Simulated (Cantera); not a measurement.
Input: 1 mol AlN, 930 mol H₂, a varied amount of O₂, equilibrated at 0.100 bar.

Cantera equilibrium calculation (NASA polynomials, part measured and part estimated; ideal gas, pure solids and liquids). Candidate condensed phases: Al, AlN, Al₂O₃, H₂O; 35 gas species. Mutual solubility and eutectic melting of coexisting phases are not modelled. Condensed phases not in the tables: aluminium oxynitride. Kinetics and transport are ignored.

What condenses at these points (T in K, n(O₂) in mol): (2173, 0.31); (1273, 0.22); (1573, 0.6); (1173, 1.2); (2073, 3.2); (1473, 0.22)?


```json
[
 {"T (K)": "2173", "n(O₂) in mol": "0.31", "condensed phases": "gas only", "Al condensed (%)": "0.0"},
 {"T (K)": "1273", "n(O₂) in mol": "0.22", "condensed phases": "AlN + Al₂O₃", "Al condensed (%)": "100.0"},
 {"T (K)": "1573", "n(O₂) in mol": "0.6", "condensed phases": "AlN + Al₂O₃", "Al condensed (%)": "99.9"},
 {"T (K)": "1173", "n(O₂) in mol": "1.2", "condensed phases": "Al₂O₃", "Al condensed (%)": "100.0"},
 {"T (K)": "2073", "n(O₂) in mol": "3.2", "condensed phases": "Al₂O₃", "Al condensed (%)": "98.7"},
 {"T (K)": "1473", "n(O₂) in mol": "0.22", "condensed phases": "AlN + Al₂O₃", "Al condensed (%)": "100.0"}
]
```
